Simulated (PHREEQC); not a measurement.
Part of a PHREEQC output (ion-association model, phreeqc.dat) (species under 1e-09 mol/kgw left out):

```
Initial solution 1.

-----------------------------Solution composition------------------------------

	Elements           Molality       Moles

	B                 5.300e-02   5.300e-02
	Cl                6.800e-02   6.800e-02
	Fe(2)             2.700e-02   2.700e-02
	S(6)              2.700e-02   2.700e-02
	Zn                3.400e-02   3.400e-02

----------------------------Description of solution----------------------------

                                       pH  =   5.110      Charge balance
                                       pe  =   4.000
    Specific Conductance (µS/cm,  45°C)  = 12239
                        Density (g/cm³)  =   0.99940
                               Volume (L)  =   1.01262
                        Activity of water  =   0.997
                 Ionic strength (mol/kgw)  =   1.452e-01
                       Mass of water (kg)  =   1.000e+00
                 Total alkalinity (eq/kg)  =   4.254e-16
                       Temperature (°C)  =  45.00
                  Electrical balance (eq)  =   1.389e-12
 Percent error, 100*(Cat-|An|)/(Cat+|An|)  =   0.00
                               Iterations  =  14
                                  Total H  = 1.111715e+02
                                  Total O  = 5.577323e+01

----------------------------Distribution of species----------------------------

                                               Log       Log       Log    mole V
   Species          Molality    Activity  Molality  Activity     Gamma  cm³/mol

   H+              9.654e-06   7.769e-06    -5.015    -5.110    -0.094      0.00
   OH-             7.141e-09   5.175e-09    -8.146    -8.286    -0.140     -3.22
   H2O             5.551e+01   9.968e-01     1.744    -0.001     0.000     18.19
B             5.300e-02
   H3BO3           5.299e-02   5.479e-02    -1.276    -1.261     0.015     40.43
   H2BO3-          7.583e-06   5.713e-06    -5.120    -5.243    -0.123     (0)
Cl            6.800e-02
   Cl-             6.425e-02   4.700e-02    -1.192    -1.328    -0.136     18.66
   ZnCl+           2.902e-03   2.132e-03    -2.537    -2.671    -0.134      0.94
   FeCl+           5.990e-04   4.513e-04    -3.223    -3.346    -0.123     (0)
   ZnCl2           1.094e-04   1.131e-04    -3.961    -3.946     0.015     71.65
   ZnCl3-          9.088e-06   6.677e-06    -5.042    -5.175    -0.134     17.56
   ZnOHCl          1.424e-06   1.472e-06    -5.846    -5.832     0.015     (0)
   ZnCl4-2         5.694e-07   1.825e-07    -6.245    -6.739    -0.494    149.04
Fe(2)         2.700e-02
   Fe+2            2.000e-02   6.956e-03    -1.699    -2.158    -0.459    -20.32
   FeSO4           6.398e-03   6.616e-03    -2.194    -2.179     0.015      2.69
   FeCl+           5.990e-04   4.513e-04    -3.223    -3.346    -0.123     (0)
   FeOH+           1.522e-06   1.145e-06    -5.818    -5.941    -0.124     (0)
   FeHSO4+         5.087e-07   3.832e-07    -6.294    -6.417    -0.123     (0)
S(6)          2.700e-02
   SO4-2           1.201e-02   3.796e-03    -1.921    -2.421    -0.500     17.56
   ZnSO4           7.332e-03   7.581e-03    -2.135    -2.120     0.015     19.23
   FeSO4           6.398e-03   6.616e-03    -2.194    -2.179     0.015      2.69
   Zn(SO4)2-2      6.285e-04   2.025e-04    -3.202    -3.694    -0.492      1.93
   HSO4-           6.082e-06   4.583e-06    -5.216    -5.339    -0.123     41.53
   FeHSO4+         5.087e-07   3.832e-07    -6.294    -6.417    -0.123     (0)
Zn            3.400e-02
   Zn+2            2.301e-02   7.374e-03    -1.638    -2.132    -0.494    -25.64
   ZnSO4           7.332e-03   7.581e-03    -2.135    -2.120     0.015     19.23
   ZnCl+           2.902e-03   2.132e-03    -2.537    -2.671    -0.134      0.94
   Zn(SO4)2-2      6.285e-04   2.025e-04    -3.202    -3.694    -0.492      1.93
   ZnCl2           1.094e-04   1.131e-04    -3.961    -3.946     0.015     71.65
   ZnCl3-          9.088e-06   6.677e-06    -5.042    -5.175    -0.134     17.56
   ZnOH+           5.706e-06   4.299e-06    -5.244    -5.367    -0.123     (0)
   ZnOHCl          1.424e-06   1.472e-06    -5.846    -5.832     0.015     (0)
   ZnCl4-2         5.694e-07   1.825e-07    -6.245    -6.739    -0.494    149.04
   Zn(OH)2         1.478e-09   1.528e-09    -8.830    -8.816     0.015     (0)

------------------------------Saturation indices-------------------------------

  Phase               SI** log IAP   log K(318 K,   1 atm)

  H2(g)           -18.32    -21.45   -3.13  H2
  H2O(g)           -1.03     -0.00    1.03  H2O
  Melanterite      -2.59     -4.59   -2.00  FeSO4:7H2O
  O2(g)           -40.42    -43.43   -3.01  O2
  Zn(OH)2(e)       -3.42      8.08   11.50  Zn(OH)2

**For a gas, SI = log10(fugacity). Fugacity = pressure * phi / 1 atm.
  For ideal gases, phi = 1.
```

Problem. What share of the Cl does its main species hold, and what mean charge does dissolved Cl carry?

Solution. Cl- holds 94 % of the Cl; over all its species the charge per Cl is -0.89.

Precipitation was switched off in this run. Constants without temperature data keep their 25 °C values here. Rows of some solids may be left out of the saturation table. The pe isn't typed and stays at its default of 4, so the indices of metals, sulfur and redox gases mean little. The printed conductance leaves out ions that have no diffusion coefficient in the database. Solids whose constants lack an enthalpy keep their 25 °C log K in the table.
